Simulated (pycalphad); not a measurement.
Computed with pycalphad from the COST 507 light-alloy database (1999), at 1 atm. No gas phase is included, though pure Mg would boil below 1650 K. The database dates from 1999; later assessments differ in places, in temperatures and in the compounds included. Diffusion is slow at the low end, where real alloys seldom reach equilibrium.

Question: How does the equilibrium phase assembly of Cu-71.2Mg-3Si (at.%) change on cooling from 1650 K to 370 K?

Answer: 
```tsv
T (K)	phases above	phases below
807.1	LIQUID	CUMG2 + LIQUID
805.4	CUMG2 + LIQUID	CUMG2 + CUMGSI_TAU + LIQUID
799 ± 1	CUMG2 + CUMGSI_TAU + LIQUID	CUMG2 + LIQUID + MG2SI
751.5	CUMG2 + LIQUID + MG2SI	CUMG2 + HCP_A3 + MG2SI
```
Changes were sought between steps of 40 K, so a narrower field can be missed.

Database names, with the compositions (at.%) that they take in these runs: CUMG2: Mg 67 Cu 33; MG2SI: Mg 67 Si 33. HCP_A3 is hcp.
